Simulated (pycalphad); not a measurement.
Solubility of Si in BCC_A2 Ti

All values are pycalphad results on the COST 507 light-alloy database (1999) (1 atm), not direct measurements. These are 1990s assessments: newer ones move some temperatures and phases.

Each column gives the Si content (wt.%) of the matrix in two-phase equilibrium with that one phase alone, all others suspended, so the columns of phases that are not stable there are metastable solubilities; "dissolved" means that the alloy named is a single phase.

| T (°C) | against SITI3 | against SI3TI5 | stable phases of Ti-9.383Si (wt.%) |
|---|---|---|---|
| 907 | 0.83 | 1.1 | BCC_A2 + SITI3 |
| 997 | 1.2 | 1.5 | BCC_A2 + SITI3 |
| 1087 | 1.7 | 1.8 | BCC_A2 + SITI3 |
| 1177 | 2.2 | 2.2 | BCC_A2 + SI3TI5 |
| 1267 | 2.8 | 2.6 | BCC_A2 + SI3TI5 |

Problem. Fit ln x(Si) against 1/T for the solubility against SITI3 (mole fractions, points under 5 at.%).

Solution. The slope gives Q ≈ 51 kJ per mole of dissolved Si, with a prefactor of about 2.6; the line misses the points by up to 1.1 %.

Database names, with the compositions (at.%) that they take in these runs: SITI3: Ti 75 Si 25; SI3TI5: Ti 64 Si 35. BCC_A2 is bcc.
